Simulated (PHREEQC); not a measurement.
NaCl is added in steps, without added water, to 1 kg of water holding 0.073 mol/kgw K2CO3, 0.0022 mol/kgw KNO3 and 0.018 mol/kgw KH2PO4, at 20 °C. Oxygen is held at 0.21 atm. No CO2 enters from the air. Only these solids could form: Halite, Nahcolite, Natron.

Base run: PHREEQC, ion-association model, wateq4f.dat. Each further column changes one thing. The table gives NaCO3- (mol/kgw).

| NaCl added (mol) | base | diluted 2-fold with water | K2CO3 replaced by Cs2CO3 at the same molality | K2CO3 from 0.073 to 0.146 mol/kgw | no solid may form |
|---|---|---|---|---|---|
| 0 | 0 | 0 | 0 | 0 | 0 |
| 0.017 | 0.00296 | 0.00191 | 0.00295 | 0.00500 | 0.00296 |
| 0.034 | 0.00561 | 0.00351 | 0.00559 | (withheld) | 0.00561 |
| 0.051 | 0.00798 | 0.00487 | 0.00796 | 0.0141 | 0.00798 |
| 0.068 | 0.0101 | 0.00604 | 0.0101 | 0.0182 | 0.0101 |
| 0.085 | 0.0120 | 0.00705 | 0.0120 | 0.0221 | 0.0120 |
| 0.102 | 0.0138 | (withheld) | 0.0138 | 0.0258 | 0.0138 |
| 0.119 | 0.0154 | 0.00874 | 0.0153 | 0.0292 | 0.0154 |
| 0.136 | 0.0168 | (withheld) | 0.0168 | (withheld) | 0.0168 |
| 0.153 | 0.0182 | 0.0101 | 0.0181 | 0.0354 | 0.0182 |
| 0.17 | 0.0194 | 0.0107 | 0.0193 | 0.0383 | 0.0194 |

### Question
Complete the blanks.

### Answer

- 0.034, K2CO3 from 0.073 to 0.146 mol/kgw: 0.00970
- 0.102, diluted 2-fold with water: 0.00794
- 0.136, diluted 2-fold with water: 0.00945
- 0.136, K2CO3 from 0.073 to 0.146 mol/kgw: 0.0324

H3PO4, which wateq4f.dat lacks, is added to it with the constant of phreeqc.dat.
